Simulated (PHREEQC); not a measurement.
## Metal-bearing waste water

Make-up at 25 °C: 80 mmol/kgw FeCl3, 6.7 mmol/kgw MgSO4, 49 mmol/kgw HCl and 0.71 mmol/kgw Na2SO4. Closed to the air; pH follows from the charge balance.

Computed with PHREEQC (ion-association model, phreeqc.dat).

Question: Give the saturation index SI = log(IAP/K) of Hematite (Fe2O3), Fe(OH)3(a) (Fe(OH)3), Goethite (FeOOH), Halite (NaCl), before anything precipitates. Which could form?

Answer: Hematite +7.15; Fe(OH)3(a) -3.32; Goethite +2.57; Halite -5.37. Supersaturated: Hematite, Goethite. (pH 1.41.)
